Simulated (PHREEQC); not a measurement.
PHREEQC input (ion-association model, phreeqc.dat):

```
SOLUTION 1
  temp 25
  units mmol/kgw
  pH 7 charge
  Cl 8.14
  Cu(2) 4
  S(6) 29
  Na 58
END
```

Output (species under 1e-12 mol/kgw left out):

```
Initial solution 1.

-----------------------------Solution composition------------------------------

	Elements           Molality       Moles

	Cl                8.140e-03   8.140e-03
	Cu(2)             4.000e-03   4.000e-03
	Na                5.800e-02   5.800e-02
	S(6)              2.900e-02   2.900e-02

----------------------------Description of solution----------------------------

                                       pH  =   4.230      Charge balance
                                       pe  =   4.000
    Specific Conductance (µS/cm,  25°C)  = 5889
                        Density (g/cm³)  =   1.00121
                               Volume (L)  =   1.00344
                        Activity of water  =   0.998
                 Ionic strength (mol/kgw)  =   8.660e-02
                       Mass of water (kg)  =   1.000e+00
                 Total alkalinity (eq/kg)  =  -1.400e-04
                       Temperature (°C)  =  25.00
                  Electrical balance (eq)  =   1.550e-14
 Percent error, 100*(Cat-|An|)/(Cat+|An|)  =   0.00
                               Iterations  =  11
                                  Total H  = 1.110126e+02
                                  Total O  = 5.562222e+01

----------------------------Distribution of species----------------------------

                                               Log       Log       Log    mole V
   Species          Molality    Activity  Molality  Activity     Gamma  cm³/mol

   H+              7.082e-05   5.887e-05    -4.150    -4.230    -0.080      0.00
   OH-             2.222e-10   1.717e-10    -9.653    -9.765    -0.112     -3.77
   H2O             5.551e+01   9.984e-01     1.744    -0.001     0.000     18.07
Cl            8.140e-03
   Cl-             8.120e-03   6.308e-03    -2.090    -2.200    -0.110     18.32
   CuCl+           2.009e-05   1.566e-05    -4.697    -4.805    -0.108      0.92
   CuCl2           5.200e-08   5.304e-08    -7.284    -7.275     0.009     31.02
   CuCl3-          1.523e-12   1.187e-12   -11.817   -11.925    -0.108     (0)
Cu(2)         4.000e-03
   Cu+2            2.212e-03   9.221e-04    -2.655    -3.035    -0.380    -25.99
   CuSO4           1.768e-03   1.803e-03    -2.753    -2.744     0.009     13.09
   CuCl+           2.009e-05   1.566e-05    -4.697    -4.805    -0.108      0.92
   CuOH+           2.006e-07   1.564e-07    -6.698    -6.806    -0.108     (0)
   CuCl2           5.200e-08   5.304e-08    -7.284    -7.275     0.009     31.02
   Cu2(OH)2+2      2.756e-08   1.070e-08    -7.560    -7.971    -0.411     (0)
   Cu(OH)2         5.432e-09   5.541e-09    -8.265    -8.256     0.009     (0)
   CuCl3-          1.523e-12   1.187e-12   -11.817   -11.925    -0.108     (0)
Na            5.800e-02
   Na+             5.535e-02   4.392e-02    -1.257    -1.357    -0.101     -1.12
   NaSO4-          2.645e-03   2.108e-03    -2.577    -2.676    -0.099     16.10
S(6)          2.900e-02
   SO4-2           2.452e-02   9.578e-03    -1.611    -2.019    -0.408     15.50
   NaSO4-          2.645e-03   2.108e-03    -2.577    -2.676    -0.099     16.10
   CuSO4           1.768e-03   1.803e-03    -2.753    -2.744     0.009     13.09
   HSO4-           6.945e-05   5.482e-05    -4.158    -4.261    -0.103     40.52

------------------------------Saturation indices-------------------------------

  Phase               SI** log IAP   log K(298 K,   1 atm)

  H2(g)           -16.51    -19.61   -3.10  H2
  H2O(g)           -1.50     -0.00    1.50  H2O
  Halite           -5.13     -3.56    1.57  NaCl
  O2(g)           -50.27    -53.16   -2.89  O2

**For a gas, SI = log10(fugacity). Fugacity = pressure * phi / 1 atm.
  For ideal gases, phi = 1.
```

This is a speciation only: nothing precipitates in the calculation. Rows of some solids may be left out of the saturation table. The pe isn't typed and stays at its default of 4, so the indices of metals, sulfur and redox gases mean little.
